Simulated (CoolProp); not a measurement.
The fluid at 341.37 K and 0.117 MPa is throttled through a valve to 0.0713 MPa with no heat exchange. The same conditions are run with several fluids, on thermodynamics alone (safety and materials aside).

The numbers come from the reference Helmholtz-energy equation of state of each fluid (the fluoroketone C6F12O (FK-5-1-12): McLinden 2015; n-butane: Bücker 2006; R1234yf: Lemmon 2022; C2F6 (R116): Lemmon 2006; nitrous oxide: Lemmon 2006) in CoolProp.

### Question
Rank the fluoroketone C6F12O (FK-5-1-12), n-butane, R1234yf, C2F6 (R116), nitrous oxide by temperature change (K), highest first.

### Answer
C2F6 (R116) (-0.3), nitrous oxide (-0.4), R1234yf (-0.5), n-butane (-0.7), the fluoroketone C6F12O (FK-5-1-12) (-0.9)

| fluid | final density (kg/m³) |
|---|---|
| the fluoroketone C6F12O (FK-5-1-12) | 8.26 |
| n-butane | 1.48 |
| R1234yf | 2.90 |
| C2F6 (R116) | 3.49 |
| nitrous oxide | 1.11 |
